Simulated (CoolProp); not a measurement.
A single-stage vapour-compression cycle with the fluid: evaporating at 250.15 K (dew point), condensing at 302.15 K (bubble point), superheat 2 K, subcooling 5 K, compressor efficiency 0.6, no pressure losses. The same conditions are run with several fluids, on thermodynamics alone (safety and materials aside).

Values from CoolProp's reference Helmholtz-energy equation of state of each fluid (trans-2-butene: Lemmon 2005; R1234ze(E): Thol 2016; C3F8 (R218): Lemmon 2006; sulfur dioxide: Gao 2016; R1233zd(E): Akasaka 2022; chloromethane (R40): Thol 2014).

| fluid | cooling COP | pressure ratio | discharge temperature (K) | refrigerating effect (kJ/kg) | volumetric capacity (kJ/m³) |
|---|---|---|---|---|---|
| trans-2-butene | ? | 7.20 | 340.3 | ? | ? |
| R1234ze(E) | 2.34 | 6.63 | 327.6 | ? | ? |
| C3F8 (R218) | 1.87 | 5.31 | 302.2 | 50.7 | 895 |
| sulfur dioxide | 2.40 | 8.17 | 468.3 | 338 | 575 |
| R1233zd(E) | 2.47 | 9.47 | 339.2 | 161 | 160 |
| chloromethane (R40) | 2.42 | 6.13 | ? | 354 | 933 |

Question: Some entries are withheld; supply them.

Answer: 
- trans-2-butene, cooling COP: 2.48
- trans-2-butene, refrigerating effect (kJ/kg): 325
- trans-2-butene, volumetric capacity (kJ/m³): 327
- R1234ze(E), refrigerating effect (kJ/kg): 137
- R1234ze(E), volumetric capacity (kJ/m³): 656
- chloromethane (R40), discharge temperature (K): 423.3

The compression ends wet for: C3F8 (R218).
